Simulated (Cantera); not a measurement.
Feed: 1 mol SiO2, 1.1 mol SiCl4.

Equilibrium computed with Cantera from the NASA thermochemical tables; the gas is ideal and each condensed phase is pure. Candidate condensed phases: Si, SiO2; 15 gas species. The tables' values for SiCl3 are old estimates. The tables hold silica as quartz up to 1696 K and as liquid above; real silica turns to tridymite and cristobalite and melts near 1996 K. Kinetics and transport are ignored.

### Question
What condenses at these points (T in K, P in Pa): (800, 5600); (800, 75); (800, 1); (1800, 24000); (1900, 4.2)?

### Answer
```json
[
 {"T (K)": "800", "P in Pa": "5600", "condensed phases": "SiO2", "Si condensed (%)": "47.6"},
 {"T (K)": "800", "P in Pa": "75", "condensed phases": "SiO2", "Si condensed (%)": "47.6"},
 {"T (K)": "800", "P in Pa": "1", "condensed phases": "SiO2", "Si condensed (%)": "47.6"},
 {"T (K)": "1800", "P in Pa": "24000", "condensed phases": "SiO2", "Si condensed (%)": "47.6"},
 {"T (K)": "1900", "P in Pa": "4.2", "condensed phases": "gas only", "Si condensed (%)": "0.0"}
]
```
